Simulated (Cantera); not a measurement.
An adiabatic, constant-pressure homogeneous reactor starts with CH₄ : H₂ : O₂ : N₂ = 1 : 1.4 : 7.11 : 26.7 (molar parts), equivalence ratio 0.38, at 1225 K and 30.0 bar.

Computed with Cantera and GRI-Mech 3.0 (53 species, 325 reactions). The pressure lies above the range GRI-Mech 3.0 was tuned for (to about 10 atm).

One state of this run: T (K) = 2079; x CH₄ = <1e-12; x H₂ = 2.57e-5; x O₂ = 0.122; x CH₂O = <1e-12; x H₂O₂ = 4.35e-7; x CO = 3.69e-5; x HCN = <1e-12. x: mole fraction; the columns are a selection and need not sum to one.

Which value of t (s) does it belong to?
(A) 0.120
(B) 1.04e-5
(C) 0.000107
(D) 3.22e-6

A, 0.120
